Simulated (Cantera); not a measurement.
Input (Python, Cantera) and output of one run.

```python
import numpy as np
import cantera as ct

gas_names = """
    CL2 H2O2 LiCL OH
""".split()
cond_names = """
    LiOH(s) LiOH(L)
""".split()


# ... load() reads the species with a 1 bar reference pressure and builds the phases ...
species = {s.name: s for s in load("nasa_gas.yaml", gas_names) + load("nasa_condensed.yaml", cond_names)}
# Each term lists the table entries of one substance; the one whose range holds T is used.
reactions = {
    '2 LiOH + Cl2(g) = H2O2(g) + 2 LiCl(g)':
        [(-2, ['LiOH(s)', 'LiOH(L)']), (-1, ['CL2']), (1, ['H2O2']), (2, ['LiCL'])],
    'Cl2(g) + 2 LiOH = 2 LiCl(g) + 2 OH(g)':
        [(-1, ['CL2']), (-2, ['LiOH(s)', 'LiOH(L)']), (2, ['LiCL']), (2, ['OH'])],
}


def pick(names, T):
    return next(species[n] for n in names if species[n].thermo.min_temp <= T <= species[n].thermo.max_temp)


results = []
for label, terms in reactions.items():
    print(label)
    print("     T/K   dH/kJ  dS/(J/K)   dG/kJ   log10 K")
    for T in [300, 775, 875, 975, 1075, 1175, 1275]:
        used = [(nu, pick(names, T)) for nu, names in terms]
        dH = sum(nu * s.thermo.h(T) for nu, s in used) / 1e6
        dS = sum(nu * s.thermo.s(T) for nu, s in used) / 1e3
        dG = dH - T * dS / 1e3
        logK = -dG * 1e6 / (ct.gas_constant * T * np.log(10))
        results.append((label, T, dH, dS, dG, logK, [s.name for _, s in used]))
        print(f"{T:8g} {dH:8.1f} {dS:8.1f} {dG:8.1f} {logK:8.2f}")
```

Output:

```
2 LiOH + Cl2(g) = H2O2(g) + 2 LiCl(g)
     T/K   dH/kJ  dS/(J/K)   dG/kJ   log10 K
     300    442.1    351.3    336.7   -58.63
     775    379.3    255.7    181.1   -12.21
     875    371.4    246.2    156.0    -9.31
     975    363.8    238.0    131.8    -7.06
    1075    356.5    230.8    108.4    -5.27
    1175    349.3    224.4     85.6    -3.81
    1275    342.2    218.6     63.5    -2.60
Cl2(g) + 2 LiOH = 2 LiCl(g) + 2 OH(g)
     T/K   dH/kJ  dS/(J/K)   dG/kJ   log10 K
     300    657.1    484.3    511.8   -89.12
     775    598.2    397.7    290.0   -19.54
     875    590.5    388.4    250.7   -14.96
     975    582.8    380.1    212.2   -11.37
    1075    575.3    372.8    174.6    -8.48
    1175    568.0    366.2    137.7    -6.12
    1275    560.7    360.3    101.3    -4.15
```

Standard-state values (1 bar) from the NASA 1993 polynomials, evaluated with Cantera. Condensed species are held in their standard states even where they would react or evaporate.
